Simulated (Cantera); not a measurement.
Silicon oxide and oxynitride deposition: HMDSO + O2

Charge: 1 mol HMDSO, 0.059 mol O2.

Cantera equilibrium calculation (NASA polynomials, part measured and part estimated; ideal gas, pure solids and liquids). Candidate condensed phases: C, C6H6, C7H8, C8H18, H2O, Si, SiC, SiO2; 123 gas species. The feed counts by its element totals alone. Mutual solubility and eutectic melting of coexisting phases are not modelled. The tables hold silica as quartz up to 1696 K and as liquid above; real silica turns to tridymite and cristobalite and melts near 1996 K. Rates play no part.

Stable condensed phases:

```
T in K \ P in Pa
              5     17     59    210    710   2400   8400  29000 100000
   2000       A      A      A      A      A      A      A      A      A
   1900       A      A      A      A      A      A      A      A      A
   1800       A      A      A      A      A      A      A      A      A
   1700       A      A      A      A      A      A      A      A      A
   1600       A      A      A      A      A      A      A      A      B
   1500       A      A      A      A      A      A      A      B      B
   1400       A      A      A      A      A      A      B      B      B
   1300       A      A      A      A      B      B      B      B      B
   1200       A      A      B      B      B      B      B      B      B
   1100       B      B      B      B      B      B      B      B      B
   1000       B      B      B      B      B      B      B      B      B
    900       B      B      B      B      B      B      B      B      B
    800       B      B      B      B      B      B      B      B      B
```

A: C + SiC; B: C + SiC + SiO2.
